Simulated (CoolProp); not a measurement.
Vapour pressure (bar) of CF3OCH3 (HFE-143m): the reference equation beside estimates from Tc = 377.9 K, pc = 36.45 bar, ω = 0.289.

Model: reference Helmholtz-energy equation of state, Akasaka 2012, in CoolProp.

```tsv
T (K)	reference	Soave-Redlich-Kwong	Peng-Robinson
281.6	3.430	3.456	3.425
288.2	4.246	4.287	4.241
294.8	5.201	5.260	5.197
301.3	6.291	6.372	6.291
307.9	7.565	7.674	7.572
314.5	9.022	9.164	9.041
321	10.65	10.83	10.69
327.6	12.52	12.75	12.58
334.2	14.63	14.90	14.71
340.7	16.96	17.26	17.07
347.3	19.59	19.94	19.74
```

Absolute difference from the reference over all 11 rows, mean and median: Soave-Redlich-Kwong 1.5 and 1.6 %, Peng-Robinson 0.3 and 0.2 %.
